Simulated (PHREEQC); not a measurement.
PHREEQC input (ion-association model, wateq4f.dat):

```
SOLUTION 1
  temp 25
  units mol/kgw
  pH 7 charge
  F 0.0203
  Cs 0.0093
END
```

Output (species under 1e-12 mol/kgw left out):

```
Initial solution 1.

-----------------------------Solution composition------------------------------

	Elements           Molality       Moles

	Cs                9.300e-03   9.300e-03
	F                 2.030e-02   2.030e-02

----------------------------Description of solution----------------------------

                                       pH  =   3.144      Charge balance
                                       pe  =   4.000
                        Activity of water  =   0.999
                 Ionic strength (mol/kgw)  =   1.009e-02
                       Mass of water (kg)  =   1.000e+00
                 Total alkalinity (eq/kg)  =  -1.100e-02
                       Temperature (°C)  =  25.00
                  Electrical balance (eq)  =  -2.524e-13
 Percent error, 100*(Cat-|An|)/(Cat+|An|)  =  -0.00
                               Iterations  =   7
                                  Total H  = 1.110234e+02
                                  Total O  = 5.550622e+01

----------------------------Distribution of species----------------------------

                                               Log       Log       Log    mole V
   Species          Molality    Activity  Molality  Activity     Gamma  cm³/mol

   H+              7.857e-04   7.174e-04    -3.105    -3.144    -0.039      0.00
   OH-             1.550e-11   1.395e-11   -10.810   -10.856    -0.046     (0)
   H2O             5.551e+01   9.995e-01     1.744    -0.000     0.000     18.07
Cs            9.300e-03
   Cs+             9.300e-03   8.385e-03    -2.032    -2.077    -0.045     (0)
F             2.030e-02
   F-              9.734e-03   8.757e-03    -2.012    -2.058    -0.046     (0)
   HF              9.401e-03   9.423e-03    -2.027    -2.026     0.001     (0)
   HF2-            3.519e-04   3.166e-04    -3.454    -3.499    -0.046     (0)
   H2F2            2.308e-04   2.314e-04    -3.637    -3.636     0.001     (0)

------------------------------Saturation indices-------------------------------

  Phase               SI** log IAP   log K(298 K,   1 atm)

  H2(g)           -14.29    -17.44   -3.15  H2
  H2O(g)           -1.51     -0.00    1.51  H2O
  O2(g)           -54.61    -57.50   -2.89  O2

**For a gas, SI = log10(fugacity). Fugacity = pressure * phi / 1 atm.
  For ideal gases, phi = 1.
```

No solid was allowed to form. Complexes and solids missing from the database can't appear. Rows of some solids may be left out of the saturation table. The pe isn't typed and stays at its default of 4, so the indices of metals, sulfur and redox gases mean little.
